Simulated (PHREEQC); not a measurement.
PHREEQC input (ion-association model, wateq4f.dat):

```
SOLUTION_MASTER_SPECIES
  Tma  Tma+  0  Tma  74.145  # tetramethylammonium, taken as a free cation
SOLUTION_SPECIES
  Tma+ = Tma+
    -log_k 0
    -gamma 4.0 0
SOLUTION 1
  temp 45
  units mmol/kgw
  pH 7 charge
  Cl 12
  Tma 12
  Si 0.11
END
```

Output:

```
Initial solution 1.

-----------------------------Solution composition------------------------------

	Elements           Molality       Moles

	Cl                1.200e-02   1.200e-02
	Si                1.100e-04   1.100e-04
	Tma               1.200e-02   1.200e-02

----------------------------Description of solution----------------------------

                                       pH  =   6.576      Charge balance
                                       pe  =   4.000
                        Activity of water  =   1.000
                 Ionic strength (mol/kgw)  =   1.200e-02
                       Mass of water (kg)  =   1.000e+00
                 Total alkalinity (eq/kg)  =   2.270e-14
                       Temperature (°C)  =  45.00
                  Electrical balance (eq)  =  -3.462e-12
 Percent error, 100*(Cat-|An|)/(Cat+|An|)  =  -0.00
                               Iterations  =   3
                                  Total H  = 1.110129e+02
                                  Total O  = 5.550666e+01

----------------------------Distribution of species----------------------------

                                               Log       Log       Log    mole V
   Species          Molality    Activity  Molality  Activity     Gamma  cm³/mol

   H+              2.935e-07   2.655e-07    -6.532    -6.576    -0.044      0.00
   OH-             1.665e-07   1.479e-07    -6.778    -6.830    -0.051     (0)
   H2O             5.551e+01   9.996e-01     1.744    -0.000     0.000     18.19
Cl            1.200e-02
   Cl-             1.200e-02   1.066e-02    -1.921    -1.972    -0.051     (0)
H(0)          8.256e-25
   H2              4.128e-25   4.139e-25   -24.384   -24.383     0.001     (0)
O(0)          5.424e-38
   O2              2.712e-38   2.720e-38   -37.567   -37.565     0.001     (0)
Si            1.100e-04
   H4SiO4          1.099e-04   1.102e-04    -3.959    -3.958     0.001     (0)
   H3SiO4-         1.270e-07   1.130e-07    -6.896    -6.947    -0.051     (0)
   H2SiO4-2        1.439e-13   9.211e-14   -12.842   -13.036    -0.194     (0)
Tma           1.200e-02
   Tma+            1.200e-02   1.068e-02    -1.921    -1.971    -0.051     (0)

------------------------------Saturation indices-------------------------------

  Phase               SI** log IAP   log K(318 K,   1 atm)

  Chalcedony       -0.62     -3.96   -3.33  SiO2
  Cristobalite     -0.62     -3.96   -3.33  SiO2
  H2(g)           -21.15    -24.38   -3.23  H2
  H2O(g)           -1.03     -0.00    1.03  H2O
  O2(g)           -34.56    -37.57   -3.01  O2
  Quartz           -0.25     -3.96   -3.70  SiO2
  Silicagel        -1.14     -3.96   -2.81  SiO2
  SiO2(a)          -1.40     -3.96   -2.56  SiO2

**For a gas, SI = log10(fugacity). Fugacity = pressure * phi / 1 atm.
  For ideal gases, phi = 1.
```

No solid was allowed to form. (CH3)4N+ isn't in the database: it is added as a free cation with an ion size of 4 Å. At this temperature some constants are extrapolated from 25 °C, and those without enthalpy data are left unchanged. Rows of some solids may be left out of the saturation table. The pe isn't typed and stays at its default of 4, so the indices of metals, sulfur and redox gases mean little. Solids whose constants lack an enthalpy keep their 25 °C log K in the table.
